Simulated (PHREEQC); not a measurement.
Model water analysis in mmol/kgw, 25 °C, pH 2.66, pe 9.3:

| constituent | mmol/kgw |
|---|---|
| Na | 2.45 |
| K | 0.0808 |
| Ca | 1.39 |
| Mg | 0.154 |
| Cl | 0.517 |
| S(6) | 4.81 |
| O(0) (counted as O atoms) | 0.0871 |
| Mn(2) | 0.00261 |
| B | 0.0013 |
| Li | 0.00666 |
| Cu(2) | 0.114 |
| Ba | 0.013 |

Valence states are taken as typed.

All values are PHREEQC results (ion-association model, phreeqc.dat), not measurements.

| quantity | before | after |
|---|---|---|
| ionic strength (mol/kgw) | 0.0133 | 0.0351 |
| SO4-2 (mol/kgw) | 0.00382 | 0.0110 |
| Ca+2 (mol/kgw) | 0.00109 | 0.00274 |
| HSO4- (mol/kgw) | 0.000579 | 0.00142 |
| CaSO4 (mol/kgw) | 0.000298 | 0.00140 |
| Mg+2 (mol/kgw) | 0.000113 | 0.000274 |
| SI of Gypsum (CaSO4:2H2O) | -1.19 | -0.52 |
| SI of Barite (BaSO4) | +1.89 | +2.50 |

**Question.** Name the change that produced these shifts.
A) Ba from 0.013 to 0.0065 mmol/kgw
B) all concentrations times 3 at the same typed pH
C) temperature from 25 to 80 °C at the same typed pH

**Answer.** B, all concentrations times 3 at the same typed pH

Precipitation was switched off in this run. Some of these states are supersaturated (in Barite, for instance).
